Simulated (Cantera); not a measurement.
A Cantera script and what it prints.

```python
import numpy as np
import cantera as ct

gas_names = """
    CO SiO O Si2C CO2
""".split()
cond_names = """
    SiC(b)
""".split()


# ... load() reads the species with a 1 bar reference pressure and builds the phases ...
species = {s.name: s for s in load("nasa_gas.yaml", gas_names) + load("nasa_condensed.yaml", cond_names)}
# Each term lists the table entries of one substance; the one whose range holds T is used.
reactions = {
    'CO(g) + 2 SiO(g) = 3 O(g) + Si2C(g)':
        [(-1, ['CO']), (-2, ['SiO']), (3, ['O']), (1, ['Si2C'])],
    '3 CO(g) + SiO(g) = 2 CO2(g) + SiC':
        [(-3, ['CO']), (-1, ['SiO']), (2, ['CO2']), (1, ['SiC(b)'])],
}


def pick(names, T):
    return next(species[n] for n in names if species[n].thermo.min_temp <= T <= species[n].thermo.max_temp)


results = []
for label, terms in reactions.items():
    print(label)
    print("     T/K   dH/kJ  dS/(J/K)   dG/kJ   log10 K")
    for T in [300, 1800, 1900, 2000, 2100, 2200, 2300, 2400]:
        used = [(nu, pick(names, T)) for nu, names in terms]
        dH = sum(nu * s.thermo.h(T) for nu, s in used) / 1e6
        dS = sum(nu * s.thermo.s(T) for nu, s in used) / 1e3
        dG = dH - T * dS / 1e3
        logK = -dG * 1e6 / (ct.gas_constant * T * np.log(10))
        results.append((label, T, dH, dS, dG, logK, [s.name for _, s in used]))
        print(f"{T:8g} {dH:8.1f} {dS:8.1f} {dG:8.1f} {logK:8.2f}")
```

It prints:

```
CO(g) + 2 SiO(g) = 3 O(g) + Si2C(g)
     T/K   dH/kJ  dS/(J/K)   dG/kJ   log10 K
     300   1594.5    104.8   1563.1  -272.15
    1800   1620.6    139.0   1370.3   -39.77
    1900   1622.0    139.8   1356.4   -37.29
    2000   1623.3    140.5   1342.4   -35.06
    2100   1624.7    141.1   1328.3   -33.04
    2200   1626.1    141.8   1314.1   -31.20
    2300   1627.5    142.4   1299.9   -29.52
    2400   1628.9    143.0   1285.7   -27.98
3 CO(g) + SiO(g) = 2 CO2(g) + SiC
     T/K   dH/kJ  dS/(J/K)   dG/kJ   log10 K
     300   -428.3   -360.5   -320.1    55.74
    1800   -400.7   -337.4    206.7    -6.00
    1900   -397.9   -335.9    240.4    -6.61
    2000   -395.0   -334.5    273.9    -7.15
    2100   -392.1   -333.1    307.3    -7.64
    2200   -389.2   -331.7    340.5    -8.08
    2300   -386.3   -330.4    373.6    -8.49
    2400   -383.3   -329.1    406.6    -8.85
```

Source: NASA polynomial tables (part measured, part estimated), evaluated in Cantera. Condensed species are held in their standard states even where they would react or evaporate.
